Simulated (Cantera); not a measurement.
Input: 1 mol CCl₄, held at 2475 °C and 0.133 bar.

Equilibrium computed with Cantera from the NASA thermochemical tables; the gas is ideal and each condensed phase is pure. Candidate condensed phases: C; 14 gas species. The tables' values for CCl are old estimates; treat these amounts as uncertain. Kinetics and transport are ignored.

Base state: Cl 0.996, Cl₂ 0.00371, C₃ 0.000123, C₂Cl₂ 7.62e-5, C 2.77e-5, CCl 1.83e-5, C₂ 1.19e-5, CCl₂ 1.16e-5 (mole fractions); condensed: C(graphite).

Question: What changes in the equilibrium state with this change: temperature from 2475 °C to 1702 °C?

Answer: 
```
species             before     after
----------------  --------  --------
Cl                   0.996     0.807
Cl₂                0.00371     0.193
C₂Cl₂              7.62e-5  0.000108
C₃                0.000123     <1e-9
C                  2.77e-5     <1e-9
C₂                 1.19e-5     <1e-9
CCl                1.83e-5   2.74e-8
CCl₂               1.16e-5   9.55e-6
C(graphite), mol     0.998     0.999
```

Question: What changes in the equilibrium state with this change: 0.42 mol H₂ added?

Answer: 
```tsv
species	before	after
Cl	0.996	0.790
HCl	0	0.201
H	0	0.00609
H₂	0	0.00107
C₂HCl	0	9.25e-5
C₂H₂ (acetylene)	0	2.99e-5
C₂H	0	1.97e-5
CCl₂	1.16e-5	7.27e-6
C(graphite), mol	0.998	0.997
```
Further candidate phases: C₆H₆, C₇H₈, C₈H₁₈.

Question: What changes in the equilibrium state with this change: pressure from 0.133 bar to 10.0 mbar?

Answer: 
```
species             before     after
----------------  --------  --------
Cl                   0.996     0.998
C₃                0.000123   0.00164
C                  2.77e-5  0.000369
Cl₂                0.00371  0.000279
C₅                 9.81e-7   1.31e-5
C₂                 1.19e-5  0.000159
C(graphite), mol     0.998     0.977
```
